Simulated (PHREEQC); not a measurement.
Part of a PHREEQC output (ion-association model, phreeqc.dat) (species under 1e-09 mol/kgw left out):

```
Initial solution 1.

-----------------------------Solution composition------------------------------

	Elements           Molality       Moles

	C(4)              3.402e-04   3.402e-04  Equilibrium with CO2(g)
	F                 8.240e-03   8.240e-03
	N(-3)             3.400e-03   3.400e-03

----------------------------Description of solution----------------------------

                                       pH  =   3.152      Charge balance
                                       pe  =   4.000
    Specific Conductance (µS/cm,  25°C)  = 705
                        Density (g/cm³)  =   0.99716
                               Volume (L)  =   1.00309
                        Activity of water  =   1.000
                 Ionic strength (mol/kgw)  =   4.151e-03
                       Mass of water (kg)  =   1.000e+00
                 Total alkalinity (eq/kg)  =  -4.840e-03
                       Total CO2 (mol/kg)  =   3.402e-04
                       Temperature (°C)  =  25.00
                  Electrical balance (eq)  =   2.421e-18
 Percent error, 100*(Cat-|An|)/(Cat+|An|)  =   0.00
                               Iterations  =  16
                                  Total H  = 1.110309e+02
                                  Total O  = 5.550690e+01

----------------------------Distribution of species----------------------------

                                               Log       Log       Log    mole V
   Species          Molality    Activity  Molality  Activity     Gamma  cm³/mol

   H+              7.515e-04   7.052e-04    -3.124    -3.152    -0.028      0.00
   H2O             5.551e+01   9.998e-01     1.744    -0.000     0.000     18.07
C(4)          3.402e-04
   CO2             3.399e-04   3.403e-04    -3.469    -3.468     0.000     34.43
   HCO3-           2.296e-07   2.146e-07    -6.639    -6.668    -0.029     24.72
   (CO2)2          2.123e-09   2.125e-09    -8.673    -8.673     0.000     68.87
F             8.240e-03
   F-              4.088e-03   3.810e-03    -2.388    -2.419    -0.031     -1.28
   HF              4.026e-03   4.029e-03    -2.395    -2.395     0.000     12.50
   HF2-            6.315e-05   5.891e-05    -4.200    -4.230    -0.030     22.09
N(-3)         3.400e-03
   NH4+            3.400e-03   3.164e-03    -2.469    -2.500    -0.031     17.99
   NH3             2.555e-09   2.557e-09    -8.593    -8.592     0.000     24.42

------------------------------Saturation indices-------------------------------

  Phase               SI** log IAP   log K(298 K,   1 atm)

  CO2(g)           -2.00     -3.47   -1.47  CO2	 Pressure   0.0 atm, phi 1.000
  H2(g)           -14.35    -17.45   -3.10  H2
  H2O(g)           -1.50     -0.00    1.50  H2O
  NH3(g)          -10.39     -8.59    1.80  NH3
  O2(g)           -54.58    -57.47   -2.89  O2

**For a gas, SI = log10(fugacity). Fugacity = pressure * phi / 1 atm.
  For ideal gases, phi = 1.
```

What share of the F does its main species hold, and what mean charge does dissolved F carry?

F- holds 50 % of the F; over all its species the charge per F is -0.50.

No solid was allowed to form. Rows of some solids may be left out of the saturation table. The pe isn't typed and stays at its default of 4, so the indices of metals, sulfur and redox gases mean little.
